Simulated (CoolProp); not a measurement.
The fluid at 298.15 K and 0.433 MPa expands adiabatically to 0.0391 MPa with isentropic efficiency 0.9. The same conditions are run with several fluids, on thermodynamics alone (safety and materials aside).

Values from CoolProp's reference Helmholtz-energy equation of state of each fluid (chlorine: Thol 2021; R1123: Akasaka 2020; R404A: Lemmon 2003; hydrogen chloride: Thol 2018; C3F8 (R218): Lemmon 2006). Blends and air are pseudo-pure fits.

Task: Rank chlorine, R1123, R404A, hydrogen chloride, C3F8 (R218) by work (kJ/kg), highest first.

Result: hydrogen chloride (105), chlorine (58.0), R1123 (54.3), R404A (46.2), C3F8 (R218) (25.2)

```json
[
 {"fluid": "chlorine", "final temperature (K)": "219.6", "final phase": "two-phase, vapour fraction 0.910", "final density (kg/m³)": "1.69"},
 {"fluid": "R1123", "final temperature (K)": "222.3", "final phase": "gas", "final density (kg/m³)": "1.76"},
 {"fluid": "R404A", "final temperature (K)": "233.6", "final phase": "gas", "final density (kg/m³)": "2.00"},
 {"fluid": "hydrogen chloride", "final temperature (K)": "172.9", "final phase": "two-phase, vapour fraction 0.981", "final density (kg/m³)": "1.03"},
 {"fluid": "C3F8 (R218)", "final temperature (K)": "259.3", "final phase": "gas", "final density (kg/m³)": "3.46"}
]
```
